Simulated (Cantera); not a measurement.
Source: NASA polynomial tables (part measured, part estimated), evaluated in Cantera. Values are per mole of reaction as written; species without (g) are pure solids or liquids, kept so even where they would boil at 1 bar.

N(g) + 2 MgCO3 = 2 Mg + 2 CO2(g) + NO2(g)

| T (K) | ΔH° (kJ) | ΔS° (J/K) | ΔG° (kJ) | log10 K |
|---|---|---|---|---|
| 373 | … | … | … | … |
| 448 | … | … | … | … |
| 523 | … | … | … | … |
| 598 | 989.4 | 429.1 | 732.8 | -64.01 |
| 673 | … | … | … | … |
| 748 | 982.6 | 419.0 | 669.2 | -46.73 |

### Question
Fill in the missing entries.

### Answer

- 373, ΔH° (kJ): 996.6
- 373, ΔS° (J/K): 444.0
- 373, ΔG° (kJ): 831.0
- 373, log10 K: -116.37
- 448, ΔH° (kJ): 994.7
- 448, ΔS° (J/K): 439.3
- 448, ΔG° (kJ): 797.9
- 448, log10 K: -93.03
- 523, ΔH° (kJ): 992.2
- 523, ΔS° (J/K): 434.2
- 523, ΔG° (kJ): 765.1
- 523, log10 K: -76.42
- 673, ΔH° (kJ): 986.1
- 673, ΔS° (J/K): 424.0
- 673, ΔG° (kJ): 700.8
- 673, log10 K: -54.39
